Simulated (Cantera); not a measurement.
Standard-state values (1 bar) from the NASA 1993 polynomials, evaluated with Cantera. Values are per mole of reaction as written; species without (g) are pure solids or liquids, kept so even where they would boil at 1 bar.

### Question
Between 1175 and 1425 K, where is each reaction favourable under standard conditions?
- Cl2(g) + SrO = O(g) + SrCl2
- 2 NO2(g) + 3 Sr = N2O(g) + 3 SrO
- SrCl2 + 2 NO(g) = SrO + N2O(g) + Cl2(g)

### Answer
- Cl2(g) + SrO = O(g) + SrCl2: ΔG° is 1 kJ at 1175 K and -12 kJ at 1425 K; it changes sign between 1175 and 1225 K. ΔH° is 64 kJ and ΔS° 53 J/K at 1425 K.
- 2 NO2(g) + 3 Sr = N2O(g) + 3 SrO: ΔG° is -1472 kJ at 1175 K and -1408 kJ at 1425 K; it stays negative (K > 1). ΔH° is -1768 kJ and ΔS° -252 J/K at 1425 K.
- SrCl2 + 2 NO(g) = SrO + N2O(g) + Cl2(g): ΔG° is 191 kJ at 1175 K and 211 kJ at 1425 K; it stays positive (K < 1). ΔH° is 92 kJ and ΔS° -83 J/K at 1425 K.
